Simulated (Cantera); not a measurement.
An isothermal, constant-pressure homogeneous reactor starts with 75.2 % CH4, 23.3 % CO2, 1.43 % N2, at 1575 K and 0.132 atm.

Model: GRI-Mech 3.0 (53 species, 325 reactions), integrated in Cantera. GRI-Mech 3.0 stops at C3 and has no aromatics, soot or wall deposition, so with more carbon than oxygen in the feed, carbon stays in small species such as C2H2 where larger ones or solid carbon would form.

One state of this run: x CH4 = 0.0735; x CO2 = 0.0186; x CH3 = 0.000201; x HCO = 1.81e-9; x C2H = 7.28e-8; x O = 1.33e-11; x CO = 0.134. x: mole fraction; the columns are a selection and need not sum to one.

### Question
Which value of t (s) does it belong to?
A) 0.00673
B) 1.38
C) 0.476
D) 0.164

### Answer
B, 1.38
